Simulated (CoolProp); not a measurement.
The fluid at 298.15 K and 0.0687 MPa (gas) is heated at constant pressure to 322 K. The same conditions are run with several fluids, on thermodynamics alone (safety and materials aside).

Model: reference Helmholtz-energy equation of state of each fluid (1-butene: Lemmon 2005; isobutane: Bücker 2006; nitrogen: Span 2000; C2F6 (R116): Lemmon 2006; dimethyl ether: Wu 2011), in CoolProp.

| fluid | heat (kJ/kg) | final density (kg/m³) |
|---|---|---|
| 1-butene | (withheld) | 1.46 |
| isobutane | 41.4 | 1.51 |
| nitrogen | (withheld) | (withheld) |
| C2F6 (R116) | 18.9 | (withheld) |
| dimethyl ether | 35.4 | 1.19 |

**Question.** Complete the blanks.

**Answer.** 
- 1-butene, heat (kJ/kg): 37.9
- nitrogen, heat (kJ/kg): 24.8
- nitrogen, final density (kg/m³): 0.719
- C2F6 (R116), final density (kg/m³): 3.56
